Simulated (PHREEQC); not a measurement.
Predominance of Mn at 25 °C: total Mn 0.0002 mol/kgw, in an inert sodium salt; pH is set by adding NaOH or an inert acid, and the ionic strength runs from 0.0020 to 0.14 mol/kgw over the map. No CO2 enters from the air. The second axis is pe, inside the stability field of water, with full redox equilibrium. Only these solids could form: Pyrochroite, Pyrolusite, Manganite, Hausmannite, Bixbyite.  Each point names the form that holds most of the Mn.

Equilibrium calculation in PHREEQC: ion-association model, wateq4f.dat.

Task: At pe = 2, how does the predominant form change with pH (grid from 1 to 13, step 1)?

Result: Mn+2 at pH 1 to 8; Hausmannite (solid) at pH 9 to 12; Bixbyite (solid) at pH 13.

Task: At pe = 5, how does the predominant form change with pH (grid from 1 to 13, step 1)?

Result: Mn+2 at pH 1 to 7; Hausmannite (solid) at pH 8 to 9; Bixbyite (solid) at pH 10 to 11; Pyrolusite (solid) at pH 12 to 13.

Phases and species missing from the database can't appear, and slow reactions may keep a real system off this map.
